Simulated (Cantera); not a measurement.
A perfectly stirred reactor is fed with C₂H₆ : O₂ : N₂ = 0.0055 : 0.003 : 1 (molar parts), at 6.00 bar; it is held at 1548 K, and followed from long to short residence time.

Model: GRI-Mech 3.0 (53 species, 325 reactions), integrated in Cantera. GRI-Mech 3.0 stops at C3 and has no aromatics, soot or wall deposition, so with more carbon than oxygen in the feed, carbon stays in small species such as C2H2 where larger ones or solid carbon would form.

**Question.** What does this change do: pressure from 6.00 bar to 2.90 bar?

**Answer.** 
```csv
quantity,before,after
x(C₂H₆) at τ = 12.0 s,5.21e-7,6.34e-7
x(O₂) at τ = 12.0 s,4.32e-6,6.43e-6
x(CO) at τ = 12.0 s,0.00367,0.00346
x(CH₂CO) at τ = 12.0 s,2.22e-7,3.21e-7
x(C₂H₂) at τ = 12.0 s,0.00291,0.00301
x(C₂H₆) at τ = 0.140 s,2.14e-5,2.32e-5
x(O₂) at τ = 0.140 s,0.000170,0.000186
x(CO) at τ = 0.140 s,0.00243,0.00241
x(CH₂CO) at τ = 0.140 s,6.05e-6,7.75e-6
x(C₂H₂) at τ = 0.140 s,0.00281,0.00303
```
